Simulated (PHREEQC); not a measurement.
Make-up at 71 °C: 0.11 mol Pb(NO3)2, 0.0013 mol MgSO4 and 0.00062 mol NaHCO3 per kg of water. Closed to the air; pH follows from the charge balance.

The numbers come from PHREEQC with the ion-association model, phreeqc.dat.

Q: Give the saturation index SI = log(IAP/K) of Pb(OH)2 (Pb(OH)2), Cerussite (PbCO3), Anglesite (PbSO4), before anything precipitates. Which could form?

A: Pb(OH)2 +1.38; Cerussite +0.88; Anglesite +1.80. Supersaturated: Pb(OH)2, Cerussite, Anglesite. (pH 4.96.)

Away from 25 °C the constants follow the database's enthalpies or fits; those with neither stay at their 25 °C values.
